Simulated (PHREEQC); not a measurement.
Consider water at 70 °C with 0.032 mol/kgw AlCl3, 0.000114 mol/kgw Ca(NO3)2 and 6.8e-05 mol/kgw NiCl2. Closed to the air; pH follows from the charge balance.

All values are PHREEQC results (ion-association model, wateq4f.dat), not measurements.

Task: Give the saturation index SI = log(IAP/K) of Boehmite (AlOOH), Al(OH)3(a) (Al(OH)3), Gibbsite (Al(OH)3), before anything precipitates. Which could form?

Result: Boehmite +0.39; Al(OH)3(a) -1.99; Gibbsite +0.35. Supersaturated: Boehmite, Gibbsite. (pH 2.91.)

Constants without temperature data keep their 25 °C values here.
